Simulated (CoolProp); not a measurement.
A single-stage vapour-compression cycle with the fluid: evaporating at 289.15 K (dew point), condensing at 343.15 K (bubble point), superheat 0 K, subcooling 2 K, compressor efficiency 0.65, no pressure losses. The same conditions are run with several fluids, on thermodynamics alone (safety and materials aside).

Values from CoolProp's reference Helmholtz-energy equation of state of each fluid (R11: Jacobsen 1992; n-perfluorohexane: Gao 2022; R113: Marx 1992; isopentane: Lemmon 2006; propyne: Polt 1992; R114: Platzer 1990). The equations of Platzer and Polt are older, rougher fits.

```json
[
 {"fluid": "R11", "cooling COP": "2.93", "pressure ratio": "5.34", "discharge temperature (K)": "372.7", "refrigerating effect (kJ/kg)": "137", "volumetric capacity (kJ/m³)": "618"},
 {"fluid": "n-perfluorohexane", "cooling COP": "2.00", "pressure ratio": "7.87", "discharge temperature (K)": "343.1", "refrigerating effect (kJ/kg)": "39.5", "volumetric capacity (kJ/m³)": "111"},
 {"fluid": "R113", "cooling COP": "2.80", "pressure ratio": "6.49", "discharge temperature (K)": "349.1", "refrigerating effect (kJ/kg)": "105", "volumetric capacity (kJ/m³)": "259"},
 {"fluid": "isopentane", "cooling COP": "2.69", "pressure ratio": "5.40", "discharge temperature (K)": "344.0", "refrigerating effect (kJ/kg)": "229", "volumetric capacity (kJ/m³)": "469"},
 {"fluid": "propyne", "cooling COP": "2.77", "pressure ratio": "4.06", "discharge temperature (K)": "378.6", "refrigerating effect (kJ/kg)": "345", "volumetric capacity (kJ/m³)": "___"},
 {"fluid": "R114", "cooling COP": "___", "pressure ratio": "___", "discharge temperature (K)": "343.1", "refrigerating effect (kJ/kg)": "78.2", "volumetric capacity (kJ/m³)": "935"}
]
```

### Question
Some entries are withheld; supply them.

### Answer

- propyne, volumetric capacity (kJ/m³): 2820
- R114, cooling COP: 2.52
- R114, pressure ratio: 4.66

The compression ends wet for: n-perfluorohexane; R114.
